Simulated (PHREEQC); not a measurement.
PHREEQC input (ion-association model, phreeqc.dat):

```
SOLUTION 1
  temp 53
  units mmol/kgw
  pH 7 charge
  Cl 44
  Zn 22
  S(6) 1.1
END
```

Output:

```
Initial solution 1.

-----------------------------Solution composition------------------------------

	Elements           Molality       Moles

	Cl                4.400e-02   4.400e-02
	S(6)              1.100e-03   1.100e-03
	Zn                2.200e-02   2.200e-02

----------------------------Description of solution----------------------------

                                       pH  =   2.753      Charge balance
                                       pe  =   4.000
    Specific Conductance (µS/cm,  53°C)  = 8281
                        Density (g/cm³)  =   0.98941
                               Volume (L)  =   1.01385
                        Activity of water  =   0.999
                 Ionic strength (mol/kgw)  =   6.157e-02
                       Mass of water (kg)  =   1.000e+00
                 Total alkalinity (eq/kg)  =  -2.200e-03
                       Temperature (°C)  =  53.00
                  Electrical balance (eq)  =   5.179e-13
 Percent error, 100*(Cat-|An|)/(Cat+|An|)  =   0.00
                               Iterations  =   7
                                  Total H  = 1.110146e+02
                                  Total O  = 5.551062e+01

----------------------------Distribution of species----------------------------

                                               Log       Log       Log    mole V
   Species          Molality    Activity  Molality  Activity     Gamma  cm³/mol

   H+              2.108e-03   1.768e-03    -2.676    -2.753    -0.077      0.00
   OH-             4.681e-11   3.688e-11   -10.330   -10.433    -0.104     -3.50
   H2O             5.551e+01   9.989e-01     1.744    -0.000     0.000     18.26
Cl            4.400e-02
   Cl-             4.115e-02   3.256e-02    -1.386    -1.487    -0.102     18.45
   ZnCl+           2.682e-03   2.129e-03    -2.571    -2.672    -0.100      5.57
   ZnCl2           7.933e-05   8.046e-05    -4.101    -4.094     0.006     62.96
   ZnCl3-          4.318e-06   3.428e-06    -5.365    -5.465    -0.100     18.35
   ZnCl4-2         1.635e-07   6.852e-08    -6.786    -7.164    -0.378    148.46
   ZnOHCl          4.720e-09   4.787e-09    -8.326    -8.320     0.006     (0)
H(0)          3.381e-17
   H2              1.690e-17   1.715e-17   -16.772   -16.766     0.006     28.59
O(0)          0.000e+00
   O2              0.000e+00   0.000e+00   -50.595   -50.589     0.006     32.07
S(6)          1.100e-03
   SO4-2           5.229e-04   2.179e-04    -3.282    -3.662    -0.380     17.14
   ZnSO4           4.819e-04   4.888e-04    -3.317    -3.311     0.006     18.52
   HSO4-           9.170e-05   7.334e-05    -4.038    -4.135    -0.097     41.57
   Zn(SO4)2-2      1.737e-06   7.109e-07    -5.760    -6.148    -0.388      4.80
Zn            2.200e-02
   Zn+2            1.875e-02   7.858e-03    -1.727    -2.105    -0.378    -26.34
   ZnCl+           2.682e-03   2.129e-03    -2.571    -2.672    -0.100      5.57
   ZnSO4           4.819e-04   4.888e-04    -3.317    -3.311     0.006     18.52
   ZnCl2           7.933e-05   8.046e-05    -4.101    -4.094     0.006     62.96
   ZnCl3-          4.318e-06   3.428e-06    -5.365    -5.465    -0.100     18.35
   Zn(SO4)2-2      1.737e-06   7.109e-07    -5.760    -6.148    -0.388      4.80
   ZnCl4-2         1.635e-07   6.852e-08    -6.786    -7.164    -0.378    148.46
   ZnOH+           4.242e-08   3.393e-08    -7.372    -7.469    -0.097     (0)
   ZnOHCl          4.720e-09   4.787e-09    -8.326    -8.320     0.006     (0)
   Zn(OH)2         3.114e-14   3.158e-14   -13.507   -13.501     0.006     (0)
   Zn(OH)3-        7.056e-23   5.644e-23   -22.151   -22.248    -0.097     (0)
   Zn(OH)4-2       1.235e-32   5.054e-33   -31.908   -32.296    -0.388     (0)

------------------------------Saturation indices-------------------------------

  Phase               SI** log IAP   log K(326 K,   1 atm)

  H2(g)           -13.63    -16.77   -3.14  H2
  H2O(g)           -0.85     -0.00    0.85  H2O
  O2(g)           -47.55    -50.59   -3.04  O2
  Zn(OH)2(e)       -8.10      3.40   11.50  Zn(OH)2

**For a gas, SI = log10(fugacity). Fugacity = pressure * phi / 1 atm.
  For ideal gases, phi = 1.
```

Precipitation was switched off in this run. Away from 25 °C the constants follow the database's enthalpies or fits; those with neither stay at their 25 °C values. Rows of some solids may be left out of the saturation table. The pe isn't typed and stays at its default of 4, so the indices of metals, sulfur and redox gases mean little. The printed conductance leaves out ions that have no diffusion coefficient in the database. Solids whose constants lack an enthalpy keep their 25 °C log K in the table.
